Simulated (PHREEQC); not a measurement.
PHREEQC input (ion-association model, wateq4f.dat):

```
SOLUTION 1
  temp 20
  units mmol/kgw
  pH 7 charge
  Cl 1.1
  N(-3) 1.1
  F 0.15
  Na 0.15
END
```

Output (species under 1e-12 mol/kgw left out):

```
Initial solution 1.

-----------------------------Solution composition------------------------------

	Elements           Molality       Moles

	Cl                1.100e-03   1.100e-03
	F                 1.500e-04   1.500e-04
	N(-3)             1.100e-03   1.100e-03
	Na                1.500e-04   1.500e-04

----------------------------Description of solution----------------------------

                                       pH  =   6.230      Charge balance
                                       pe  =   4.000
                        Activity of water  =   1.000
                 Ionic strength (mol/kgw)  =   1.250e-03
                       Mass of water (kg)  =   1.000e+00
                 Total alkalinity (eq/kg)  =   1.509e-14
                       Temperature (°C)  =  20.00
                  Electrical balance (eq)  =   7.306e-13
 Percent error, 100*(Cat-|An|)/(Cat+|An|)  =   0.00
                               Iterations  =   4
                                  Total H  = 1.110168e+02
                                  Total O  = 5.550622e+01

----------------------------Distribution of species----------------------------

                                               Log       Log       Log    mole V
   Species          Molality    Activity  Molality  Activity     Gamma  cm³/mol

   H+              6.105e-07   5.882e-07    -6.214    -6.230    -0.016      0.00
   OH-             1.201e-08   1.154e-08    -7.921    -7.938    -0.017     (0)
   H2O             5.551e+01   1.000e+00     1.744    -0.000     0.000     18.05
Cl            1.100e-03
   Cl-             1.100e-03   1.057e-03    -2.959    -2.976    -0.017     (0)
F             1.500e-04
   F-              1.499e-04   1.441e-04    -3.824    -3.841    -0.017     (0)
   HF              1.162e-07   1.162e-07    -6.935    -6.935     0.000     (0)
   NaF             1.195e-08   1.196e-08    -7.923    -7.922     0.000     (0)
   HF2-            6.411e-11   6.162e-11   -10.193   -10.210    -0.017     (0)
N(-3)         1.100e-03
   NH4+            1.099e-03   1.057e-03    -2.959    -2.976    -0.017     (0)
   NH3             7.148e-07   7.148e-07    -6.146    -6.146     0.000     (0)
Na            1.500e-04
   Na+             1.500e-04   1.442e-04    -3.824    -3.841    -0.017     (0)
   NaF             1.195e-08   1.196e-08    -7.923    -7.922     0.000     (0)

------------------------------Saturation indices-------------------------------

  Phase               SI** log IAP   log K(293 K,   1 atm)

  H2(g)           -20.46    -23.59   -3.13  H2
  H2O(g)           -1.64     -0.00    1.64  H2O
  Halite           -8.39     -6.82    1.57  NaCl
  NH3(g)           -8.02     -6.15    1.87  NH3
  O2(g)           -43.99    -46.84   -2.85  O2

**For a gas, SI = log10(fugacity). Fugacity = pressure * phi / 1 atm.
  For ideal gases, phi = 1.
```

No solid was allowed to form. Rows of some solids may be left out of the saturation table. The pe isn't typed and stays at its default of 4, so the indices of metals, sulfur and redox gases mean little.
